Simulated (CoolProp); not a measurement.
A single-stage vapour-compression cycle with 1-butene: evaporating at 228.15 K (dew point), condensing at 297.15 K (bubble point), superheat 8 K, subcooling 2 K, compressor efficiency 0.65, no pressure losses. Each further row changes one setting.

Values from CoolProp's reference Helmholtz-energy equation of state, Lemmon 2005. It is a short technical equation, of lower accuracy than the large ones.

| case | cooling COP | pressure ratio | discharge temperature (K) | refrigerating effect (kJ/kg) | volumetric capacity (kJ/m³) |
|---|---|---|---|---|---|
| as stated | 1.67 | 17.4 | 356.2 | 293 | 140 |
| evaporating temperature 233.15 K | 1.88 | 13.2 | 350.5 | 299 | 185 |
| condensing temperature 292.15 K | 1.85 | 14.9 | 349.6 | 304 | 146 |
| subcooling 7 K | 1.74 | 17.4 | 356.2 | 304 | 146 |
| superheat 18 K | 1.68 | 17.4 | 367.4 | 306 | 140 |
| compressor efficiency 0.55 | 1.41 | 17.4 | 373.6 | 293 | 140 |
